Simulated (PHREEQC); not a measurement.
PHREEQC input (ion-association model, phreeqc.dat):

```
SOLUTION 1
  temp 10
  units mmol/kgw
  pH 7 charge
END
USE solution 1
INCREMENTAL_REACTIONS true
KINETICS 1
  Quartz
    -formula SiO2
    -m0 0.054
    -parms 5.6 1
  -steps 62500 62500 62500 62500 62500 62500 62500 62500 62500 62500 62500 62500 62500 62500 62500 62500
  -cvode true
EQUILIBRIUM_PHASES 1
  CO2(g) -3.4 10
  O2(g) -0.68 10
SELECTED_OUTPUT 1
  -reset false
  -pH true
  -pe true
  -ionic_strength true
  -water true
  -kinetic_reactants Quartz
  -totals C Si C(-4) C(4)
  -molalities H+ H4SiO4 CO3-2 OH- O2 HCO3- CO2 (CO2)2 H3SiO4- H2SiO4-2
  -saturation_indices Quartz
PRINT
  -reset false
END
```

Selected output (columns that matter, 11 of 16 rows; time (s) added in front):

```
time (s)	Si	m_H4SiO4	si_Quartz	dk_Quartz
62500	5.6134e-11	5.6132e-11	-6.0378	-5.6134e-11
187500	1.684e-10	1.684e-10	-5.5607	-5.6134e-11
250000	2.2454e-10	2.2453e-10	-5.4357	-5.6134e-11
312500	2.8067e-10	2.8066e-10	-5.3388	-5.6134e-11
437500	3.9294e-10	3.9293e-10	-5.1927	-5.6134e-11
562500	5.0521e-10	5.0519e-10	-5.0835	-5.6134e-11
625000	5.6134e-10	5.6132e-10	-5.0378	-5.6134e-11
687500	6.1747e-10	6.1745e-10	-4.9964	-5.6134e-11
812500	7.2974e-10	7.2972e-10	-4.9238	-5.6134e-11
937500	8.4201e-10	8.4198e-10	-4.8617	-5.6133e-11
1e+06	8.9814e-10	8.9811e-10	-4.8337	-5.6133e-11
```

Complexes and solids missing from the database can't appear. At this temperature some constants are extrapolated from 25 °C, and those without enthalpy data are left unchanged.
